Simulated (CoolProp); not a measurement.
A single-stage vapour-compression cycle with the fluid: evaporating at 212.15 K (dew point), condensing at 250.15 K (bubble point), superheat 8 K, subcooling 8 K, compressor efficiency 0.7, no pressure losses. The same conditions are run with several fluids, on thermodynamics alone (safety and materials aside).

The numbers come from the reference Helmholtz-energy equation of state of each fluid (R404A: Lemmon 2003; R115: Lemmon 2016; R1234yf: Lemmon 2022; fluoroethane (R161): Wu 2012; C3F8 (R218): Lemmon 2006; R1123: Akasaka 2020) in CoolProp. Blends and air are pseudo-pure fits.

```json
[
 {"fluid": "R404A", "cooling COP": "3.43", "pressure ratio": "6.11", "discharge temperature (K)": "290.2", "refrigerating effect (kJ/kg)": "178", "volumetric capacity (kJ/m³)": "(withheld)"},
 {"fluid": "R115", "cooling COP": "3.53", "pressure ratio": "5.83", "discharge temperature (K)": "271.7", "refrigerating effect (kJ/kg)": "(withheld)", "volumetric capacity (kJ/m³)": "322"},
 {"fluid": "R1234yf", "cooling COP": "(withheld)", "pressure ratio": "(withheld)", "discharge temperature (K)": "281.5", "refrigerating effect (kJ/kg)": "167", "volumetric capacity (kJ/m³)": "209"},
 {"fluid": "fluoroethane (R161)", "cooling COP": "3.49", "pressure ratio": "6.30", "discharge temperature (K)": "321.1", "refrigerating effect (kJ/kg)": "(withheld)", "volumetric capacity (kJ/m³)": "(withheld)"},
 {"fluid": "C3F8 (R218)", "cooling COP": "3.46", "pressure ratio": "6.23", "discharge temperature (K)": "(withheld)", "refrigerating effect (kJ/kg)": "90.1", "volumetric capacity (kJ/m³)": "275"},
 {"fluid": "R1123", "cooling COP": "3.47", "pressure ratio": "5.05", "discharge temperature (K)": "296.9", "refrigerating effect (kJ/kg)": "192", "volumetric capacity (kJ/m³)": "910"}
]
```

Task: Fill in the missing entries.

Result: 
- R404A, volumetric capacity (kJ/m³): 436
- R115, refrigerating effect (kJ/kg): 110
- R1234yf, cooling COP: 3.56
- R1234yf, pressure ratio: 6.74
- fluoroethane (R161), refrigerating effect (kJ/kg): 399
- fluoroethane (R161), volumetric capacity (kJ/m³): 318
- C3F8 (R218), discharge temperature (K): 260.9
